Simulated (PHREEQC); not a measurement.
Synthetic water in mg/L, 20 °C, pH 6.49, pe 12.4:

| constituent | mg/L |
|---|---|
| Na | 3.06 |
| K | 0.376 |
| Ca | 8.46 |
| Mg | 10.3 |
| Cl | 3.95 |
| S(6) as SO4 | 51.7 |
| Alkalinity as HCO3 | 9.1 |
| Ba | 0.735 |
| Li | 0.00267 |
| Si as SiO2 | 0.0374 |
| Cd | 0.597 |

Na is adjusted to close the charge balance.
Valence states are taken as typed.

The numbers come from PHREEQC with the ion-association model, phreeqc.dat.

| quantity | before | after |
|---|---|---|
| ionic strength (mol/kgw) | 0.00236 | 0.00860 |
| SO4-2 (mol/kgw) | 0.000499 | 0.00179 |
| Mg+2 (mol/kgw) | 0.000396 | 0.00144 |
| Ca+2 (mol/kgw) | 0.000200 | 0.000734 |
| CO2 (mol/kgw) | 0.000110 | 0.000416 |
| SI of Otavite (CdCO3) | -1.05 | -0.00 |
| SI of Barite (BaSO4) | +1.07 | +1.99 |

### Question
Name the change that produced these shifts.
A. Alkalinity from 9.1 to 18.2 mg/L
B. pH from 6.49 to 6.79 at the same alkalinity
C. temperature from 20 to 40 °C at the same typed pH
D. all concentrations times 4 at the same typed pH

### Answer
D, all concentrations times 4 at the same typed pH

No solid was allowed to form. Some of these states are supersaturated (in Barite, for instance).
